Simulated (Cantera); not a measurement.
## Thermodynamics of silicon carbide growth, feed SiHCl3 + C3H8 + H2 + C2H2

Feed: 1 mol SiHCl3, 0.0051 mol C3H8, a varied amount of H2, 0.29 mol C2H2, held at 13.3 mbar.

Equilibrium computed with Cantera from the NASA thermochemical tables; the gas is ideal and each condensed phase is pure. Candidate condensed phases: C, C6H6, C7H8, C8H18, Si, SiC; 109 gas species. Mutual solubility and eutectic melting of coexisting phases are not modelled. The tables' values for SiCl3 are old estimates. Equilibrium is a limit: real reactors are often held back by kinetics, nucleation or transport.

**Question.** Map the stable condensed phases over T = 998, 1098, 1198, 1298, 1398, 1498, 1598, 1698, 1798 K and n(H2) in mol = 11, 17, 28, 44, 70, 110, 180, 280, 450, 710.

**Answer.** 
```
T in K \ n(H2) in mol
          11  17  28  44  70 110 180 280 450 710
   1798    A   A   A   B   B   B   B   B   B   B
   1698    A   A   A   B   B   B   B   B   B   B
   1598    A   A   A   B   B   B   B   B   B   B
   1498    A   A   A   B   B   B   B   B   B   B
   1398    A   A   A   B   B   B   B   B   B   B
   1298    A   A   A   B   B   B   B   B   B   B
   1198    A   A   A   B   B   B   B   B   B   B
   1098    A   A   A   A   B   B   B   B   B   B
    998    A   A   A   A   A   A   B   B   B   B
```
A: SiC; B: Si + SiC.
